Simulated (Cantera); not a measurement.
A Cantera script and what it prints.

```python
import numpy as np
import cantera as ct

gas_names = """
    TiO O OH H
""".split()
cond_names = """
    Ti2O3(a) Ti2O3(b) Ti2O3(L) Ti(a) Ti(b) Ti(L) TiO(a) TiO(b) TiO(L)
""".split()


# ... load() reads the species with a 1 bar reference pressure and builds the phases ...
species = {s.name: s for s in load("nasa_gas.yaml", gas_names) + load("nasa_condensed.yaml", cond_names)}
# Each term lists the table entries of one substance; the one whose range holds T is used.
reactions = {
    'Ti2O3 = 2 TiO(g) + O(g)':
        [(-1, ['Ti2O3(a)', 'Ti2O3(b)', 'Ti2O3(L)']), (2, ['TiO']), (1, ['O'])],
    'OH(g) + Ti = H(g) + TiO':
        [(-1, ['OH']), (-1, ['Ti(a)', 'Ti(b)', 'Ti(L)']), (1, ['H']), (1, ['TiO(a)', 'TiO(b)', 'TiO(L)'])],
}


def pick(names, T):
    return next(species[n] for n in names if species[n].thermo.min_temp <= T <= species[n].thermo.max_temp)


results = []
for label, terms in reactions.items():
    print(label)
    print("     T/K   dH/kJ  dS/(J/K)   dG/kJ   log10 K")
    for T in [1648, 1748, 1848, 1948, 2048, 2148]:
        used = [(nu, pick(names, T)) for nu, names in terms]
        dH = sum(nu * s.thermo.h(T) for nu, s in used) / 1e6
        dS = sum(nu * s.thermo.s(T) for nu, s in used) / 1e3
        dG = dH - T * dS / 1e3
        logK = -dG * 1e6 / (ct.gas_constant * T * np.log(10))
        results.append((label, T, dH, dS, dG, logK, [s.name for _, s in used]))
        print(f"{T:8g} {dH:8.1f} {dS:8.1f} {dG:8.1f} {logK:8.2f}")
```

It prints:

```
Ti2O3 = 2 TiO(g) + O(g)
     T/K   dH/kJ  dS/(J/K)   dG/kJ   log10 K
    1648   1815.3    477.2   1028.8   -32.61
    1748   1809.9    474.0    981.3   -29.32
    1848   1804.4    471.0    934.0   -26.40
    1948   1798.9    468.1    887.1   -23.79
    2048   1793.4    465.3    840.4   -21.43
    2148   1683.2    413.2    795.6   -19.35
OH(g) + Ti = H(g) + TiO
     T/K   dH/kJ  dS/(J/K)   dG/kJ   log10 K
    1648   -340.9    -39.9   -275.0     8.72
    1748   -338.6    -38.6   -271.1     8.10
    1848   -336.3    -37.3   -267.3     7.56
    1948   -348.7    -43.7   -263.6     7.07
    2048   -305.5    -22.3   -259.8     6.63
    2148   -304.9    -22.0   -257.6     6.26
```

Source: NASA polynomial tables (part measured, part estimated), evaluated in Cantera. TiO: taken at fixed stoichiometry. Condensed species are held in their standard states even where they would react or evaporate.
